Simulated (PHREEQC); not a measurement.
PHREEQC input (ion-association model, wateq4f.dat):

```
SOLUTION 1
  temp 25
  units mmol/kgw
  pH 7 charge
  Li 1.9
END
```

Output:

```
Initial solution 1.

-----------------------------Solution composition------------------------------

	Elements           Molality       Moles

	Li                1.900e-03   1.900e-03

----------------------------Description of solution----------------------------

                                       pH  =  11.257      Charge balance
                                       pe  =   4.000
                        Activity of water  =   1.000
                 Ionic strength (mol/kgw)  =   1.900e-03
                       Mass of water (kg)  =   1.000e+00
                 Total alkalinity (eq/kg)  =   1.900e-03
                       Temperature (°C)  =  25.00
                  Electrical balance (eq)  =  -1.165e-12
 Percent error, 100*(Cat-|An|)/(Cat+|An|)  =  -0.00
                               Iterations  =   8
                                  Total H  = 1.110143e+02
                                  Total O  = 5.550812e+01

----------------------------Distribution of species----------------------------

                                               Log       Log       Log    mole V
   Species          Molality    Activity  Molality  Activity     Gamma  cm³/mol

   OH-             1.900e-03   1.810e-03    -2.721    -2.742    -0.021     (0)
   H+              5.788e-12   5.532e-12   -11.237   -11.257    -0.020      0.00
   H2O             5.551e+01   9.999e-01     1.744    -0.000     0.000     18.07
H(0)          4.331e-34
   H2              2.165e-34   2.166e-34   -33.664   -33.664     0.000     (0)
Li            1.900e-03
   Li+             1.900e-03   1.813e-03    -2.721    -2.742    -0.020     (0)
O(0)          1.776e-25
   O2              8.878e-26   8.882e-26   -25.052   -25.051     0.000     (0)

------------------------------Saturation indices-------------------------------

  Phase               SI** log IAP   log K(298 K,   1 atm)

  H2(g)           -30.51    -33.66   -3.15  H2
  H2O(g)           -1.51     -0.00    1.51  H2O
  O2(g)           -22.16    -25.05   -2.89  O2

**For a gas, SI = log10(fugacity). Fugacity = pressure * phi / 1 atm.
  For ideal gases, phi = 1.
```

No solid was allowed to form. Species that the database lacks are ignored. Rows of some solids may be left out of the saturation table. The pe isn't typed and stays at its default of 4, so the indices of metals, sulfur and redox gases mean little.
